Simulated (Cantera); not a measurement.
A freely propagating, adiabatic, planar premixed flame of C2H6 : O2 : N2 = 1 : 4.12 : 18.1 (molar parts), equivalence ratio 0.85, unburnt at 325 K and 101000 Pa; mixture-averaged transport, grid criteria slope 0.08 and curve 0.16, no radiation.

Detailed kinetics in Cantera: GRI-Mech 3.0 (53 species, 325 reactions). Burning velocities carry a grid error of a few per cent, more on coarse grids.

x: mole fraction of selected species; z is measured from the peak of heat release.

```tsv
z (mm)	T (K)	u (m/s)	x C2H6	x O2	x CH2	x CH2CO	x N2O	x HO2
-1.56	325	0.288	0.0430	0.177	<1e-8	<1e-8	<1e-8	5.85e-8
-1.04	327	0.290	0.0430	0.177	<1e-8	6.28e-8	<1e-8	3.73e-7
-0.778	336	0.298	0.0429	0.176	<1e-8	5.68e-7	<1e-8	2.10e-6
-0.519	405	0.361	0.0418	0.171	<1e-8	1.02e-5	<1e-8	2.31e-5
-0.259	791	0.717	0.0302	0.137	<1e-8	0.000154	[?]	0.000281
-0.130	1171	1.08	0.0140	0.102	8.63e-7	0.000425	[?]	0.000285
0	1534	1.42	0.000899	0.0632	1.92e-5	0.000492	[?]	0.000135
0.130	1669	1.54	1.17e-6	0.0438	2.47e-6	5.20e-5	[?]	1.79e-5
0.259	1723	1.59	<1e-8	0.0375	6.99e-8	1.43e-6	[?]	1.06e-5
0.519	1792	1.64	<1e-8	0.0330	<1e-8	<1e-8	[?]	7.64e-6
1.04	1864	1.70	<1e-8	0.0300	<1e-8	<1e-8	[?]	4.89e-6
2.08	1923	1.75	<1e-8	0.0278	<1e-8	<1e-8	2.83e-7	2.70e-6
4.15	1960	1.78	<1e-8	0.0264	<1e-8	<1e-8	2.86e-7	1.41e-6
```

**Question.** Complete the blanks.

**Answer.** 
- -0.259, x N2O: 1.86e-8
- -0.130, x N2O: 4.51e-8
- 0, x N2O: 9.21e-8
- 0.130, x N2O: 1.57e-7
- 0.259, x N2O: 1.94e-7
- 0.519, x N2O: 2.17e-7
- 1.04, x N2O: 2.45e-7
